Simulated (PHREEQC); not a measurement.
**Copper plating or etch bath: an equilibrium model**

Consider water at 25 °C with 0.0023 mol Cu(NO3)2 per kg of water. Closed to the air; pH follows from the charge balance.

All values are PHREEQC results (ion-association model, wateq4f.dat), not measurements.

Q: Give the saturation index SI = log(IAP/K) of Tenorite (CuO), Cu(OH)2 (Cu(OH)2), Cu2(OH)3NO3 (Cu2(OH)3NO3), before anything precipitates. Which could form?

A: Tenorite -0.21; Cu(OH)2 -1.23; Cu2(OH)3NO3 -1.89. All of them are undersaturated. (pH 5.10.)

A positive SI says that a solid can form, not how fast.
